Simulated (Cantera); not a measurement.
Feed: 1 mol Si, 1.5 mol HBr, at 777 °C and 5100 Pa.

Method: chemical equilibrium by Gibbs-energy minimisation in Cantera with the NASA 1993 tables (ideal gas, pure condensed phases). Candidate condensed phases: Br2, Si; 19 gas species. The tables' values for SiBr3 are old estimates; treat these amounts as uncertain. Kinetics and transport are ignored.

Base state: H2 0.610, SiBr4 0.290, HBr 0.0704, SiHBr3 0.0153, SiBr2 0.00990, SiBr3 0.00410, SiH2Br2 0.000381 (mole fractions); condensed: Si(s).

Question: What changes in the equilibrium state with this change: temperature from 777 °C to 1202 °C?

Answer: 
```tsv
species	before	after
H2	0.610	0.396
SiBr2	0.00990	0.330
HBr	0.0704	0.234
SiBr4	0.290	0.0186
SiHBr3	0.0153	0.00185
SiBr3	0.00410	0.0172
SiBr	1.20e-9	3.60e-5
H	2.81e-8	3.61e-5
Si(s), mol	0.634	0.464
```
The tables' values for SiBr3, SiBr are old estimates; treat these amounts as uncertain.

Question: What changes in the equilibrium state with this change: HBr from 1.5 to 4.6 mol?

Answer: 
| species | before | after |
|---|---|---|
| H2 | 0.610 | 0.547 |
| SiBr4 | 0.290 | 0.269 |
| HBr | 0.0704 | 0.176 |
| SiHBr3 | 0.0153 | 0.00510 |
| SiH2Br2 | 0.000381 | 4.57e-5 |
| SiBr2 | 0.00990 | 0.00133 |
| SiBr3 | 0.00410 | 0.00145 |
| Si(s), mol | 0.634 | 0 |
